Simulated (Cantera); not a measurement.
Silicon carbide growth: SiH₄ + C₃H₈ + H₂

A closed system holds: 1 mol SiH₄, 0.56 mol C₃H₈, a varied amount of H₂, equilibrated at 0.00133 bar.

Equilibrium computed with Cantera from the NASA thermochemical tables; the gas is ideal and each condensed phase is pure. Candidate condensed phases: C, C₆H₆, C₇H₈, C₈H₁₈, Si, SiC; 87 gas species. Rates play no part.

Map the stable condensed phases over T = 1725, 1775, 1825, 1875, 1925, 1975, 2025, 2075, 2125, 2175, 2225, 2275 °C and n(H₂) in mol = 32, 130, 230, 330, 420, 520, 620, 720.


```
T in °C \ n(H₂) in mol
          32 130 230 330 420 520 620 720
   2275    A   B   B   B   B   B   B   B
   2225    A   B   B   B   B   B   B   B
   2175    A   B   B   B   B   B   B   B
   2125    A   B   B   B   B   B   B   B
   2075    A   A   B   B   B   B   B   B
   2025    A   A   B   B   B   B   B   B
   1975    A   A   A   B   B   B   B   B
   1925    A   A   A   B   B   B   B   B
   1875    C   A   A   A   B   B   B   B
   1825    C   A   A   A   A   A   B   B
   1775    C   C   A   A   A   A   A   A
   1725    C   C   C   C   C   A   A   A
```
A: C; B: gas only; C: C + SiC.
